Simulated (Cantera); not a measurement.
Source: NASA polynomial tables (part measured, part estimated), evaluated in Cantera. Values are per mole of reaction as written; species without (g) are pure solids or liquids, kept so even where they would boil at 1 bar.

Between 300 and 2800 K, where is each reaction favourable under standard conditions?
- Nb2O5 + H2(g) ⇌ H2O(g) + 2 NbO2


- Nb2O5 + H2(g) ⇌ H2O(g) + 2 NbO2: ΔG° is 59 kJ at 300 K and 10 kJ at 2800 K; it stays positive (K < 1). ΔH° is 109 kJ and ΔS° 35 J/K at 2800 K.
